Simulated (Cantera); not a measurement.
Source: NASA polynomial tables (part measured, part estimated), evaluated in Cantera. Values are per mole of reaction as written; species without (g) are pure solids or liquids, kept so even where they would boil at 1 bar.

2 HgO + H2(g) → 2 Hg(g) + H2O2(g)

| T (K) | ΔH° (kJ) | ΔS° (J/K) | ΔG° (kJ) | log10 K |
|---|---|---|---|---|
| 375 | ? | ? | ? | ? |
| 450 | 162.5 | 298.2 | 28.3 | -3.28 |
| 525 | 159.4 | 292.0 | 6.1 | -0.61 |
| 600 | ? | ? | ? | ? |
| 675 | ? | ? | ? | ? |
| 750 | 149.8 | 276.7 | -57.8 | 4.02 |
| 825 | ? | ? | ? | ? |

Question: Fill in the missing entries.

Answer: 
- 375, ΔH° (kJ): 165.3
- 375, ΔS° (J/K): 305.2
- 375, ΔG° (kJ): 50.9
- 375, log10 K: -7.09
- 600, ΔH° (kJ): 156.3
- 600, ΔS° (J/K): 286.4
- 600, ΔG° (kJ): -15.6
- 600, log10 K: 1.35
- 675, ΔH° (kJ): 153.0
- 675, ΔS° (J/K): 281.3
- 675, ΔG° (kJ): -36.8
- 675, log10 K: 2.85
- 825, ΔH° (kJ): 146.4
- 825, ΔS° (J/K): 272.5
- 825, ΔG° (kJ): -78.4
- 825, log10 K: 4.96
